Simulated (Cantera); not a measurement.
Source: NASA polynomial tables (part measured, part estimated), evaluated in Cantera. Values are per mole of reaction as written; species without (g) are pure solids or liquids, kept so even where they would boil at 1 bar.

4 CrN + 3 H₂O₂(g) = 2 NH₃(g) + 2 Cr₂N + 2 O₃(g), with ΔH° = 818.7 kJ and ΔS° = 140.7 J/K at 300 K.

How far is the shortcut ΔG° ≈ ΔH°(300 K) − T·ΔS°(300 K) from the full temperature-dependent value at 873, 1073, 1273, 1473, 1673 K?


| T (K) | shortcut (kJ) | full (kJ) | difference (kJ) | difference in log10 K |
|---|---|---|---|---|
| 873 | 695.9 | 704.5 | -8.6 | 0.52 |
| 1073 | 667.7 | 680.1 | -12.4 | 0.60 |
| 1273 | 639.6 | 655.5 | -15.9 | 0.65 |
| 1473 | 611.5 | 630.5 | -19.0 | 0.67 |
| 1673 | 583.3 | 604.8 | -21.5 | 0.67 |
The shortcut ignores the heat-capacity change of the reaction.
